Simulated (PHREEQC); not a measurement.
Part of a PHREEQC output (Pitzer model, pitzer.dat) (species under 1e-09 mol/kgw left out):

```
Initial solution 1.

-----------------------------Solution composition------------------------------

	Elements           Molality       Moles

	C(4)              3.700e-01   3.700e-01
	Cl                2.000e+00   2.000e+00
	K                 2.000e+00   2.000e+00
	Na                3.700e-01   3.700e-01

----------------------------Description of solution----------------------------

                                       pH  =   7.719      Charge balance
                                       pe  =   4.000
    Specific Conductance (µS/cm,  25°C)  = 167687
                        Density (g/cm³)  =   1.09890
                               Volume (L)  =   1.07386
                        Activity of water  =   0.924
                 Ionic strength (mol/kgw)  =   2.377e+00
                       Mass of water (kg)  =   1.000e+00
                 Total alkalinity (eq/kg)  =   3.700e-01
                       Total CO2 (mol/kg)  =   3.700e-01
                       Temperature (°C)  =  25.00
                  Electrical balance (eq)  =   1.094e-09
 Percent error, 100*(Cat-|An|)/(Cat+|An|)  =   0.00
                               Iterations  =  13
                         Gamma iterations  =   4
                      Osmotic coefficient  =   0.92192
                         Density of water  =   0.99704
                                  Total H  = 1.113688e+02
                                  Total O  = 5.660942e+01

----------------------------Distribution of species----------------------------

                                                    MacInnes  MacInnes
                                MacInnes       Log       Log       Log    mole V
   Species          Molality    Activity  Molality  Activity     Gamma  cm³/mol

   OH-             7.171e-07   4.902e-07    -6.144    -6.310    -0.165     -0.09
   H+              1.933e-08   1.908e-08    -7.714    -7.719    -0.005      0.00
   H2O             5.551e+01   9.243e-01     1.744    -0.034     0.000     18.07
C(4)          3.700e-01
   HCO3-           3.564e-01   1.919e-01    -0.448    -0.717    -0.269     30.10
   CO2             6.794e-03   8.696e-03    -2.168    -2.061     0.107     34.43
   CO3-2           6.794e-03   4.603e-04    -2.168    -3.337    -1.169      3.28
Cl            2.000e+00
   Cl-             2.000e+00   1.141e+00     0.301     0.057    -0.244     19.40
K             2.000e+00
   K+              2.000e+00   1.154e+00     0.301     0.062    -0.239     10.51
Na            3.700e-01
   Na+             3.700e-01   2.337e-01    -0.432    -0.631    -0.200      0.28

------------------------------Saturation indices-------------------------------

  Phase               SI** log IAP   log K(298 K,   1 atm)

  CO2(g)           -0.59     -2.06   -1.47  CO2
  H2O(g)           -1.54     -0.03    1.50  H2O
  Halite           -2.16     -0.57    1.58  NaCl
  Kalicinite       -1.05    -10.99   -9.94  KHCO3
  Nahcolite        -0.95    -11.69  -10.74  NaHCO3
  Natron           -4.12     -4.94   -0.82  Na2CO3:10H2O
  Sylvite          -0.78      0.12    0.90  KCl
  Trona            -4.97    -16.36  -11.38  Na3H(CO3)2:2H2O

**For a gas, SI = log10(fugacity). Fugacity = pressure * phi / 1 atm.
  For ideal gases, phi = 1.
```

### Question
What share of the C does its main species hold, and what mean charge does dissolved C carry?

### Answer
HCO3- holds 96 % of the C; over all its species the charge per C is -1.00.

Precipitation was switched off in this run. In brines, pH and single-ion activities rest on the MacInnes convention. Rows of some solids may be left out of the saturation table. The pe isn't typed and stays at its default of 4, so the indices of metals, sulfur and redox gases mean little.
